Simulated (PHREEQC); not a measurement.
**Brine (model solution)**

Solution (25 °C): 1.16 mol/kgw NaCl and 0.036 mol/kgw NaHCO3. Closed to the air; pH follows from the charge balance.

The numbers come from PHREEQC with the Pitzer model, pitzer.dat.

Problem. Give the saturation index SI = log(IAP/K) of Halite (NaCl), Natron (Na2CO3:10H2O), Nahcolite (NaHCO3), Trona (Na3H(CO3)2:2H2O), before anything precipitates. Which could form?

Solution. Halite -1.81; Natron -3.83; Nahcolite -1.40; Trona -5.27. All of them are undersaturated. (pH 7.72.)

In brines, pH and single-ion activities rest on the MacInnes convention.

A positive SI says that a solid can form, not how fast.
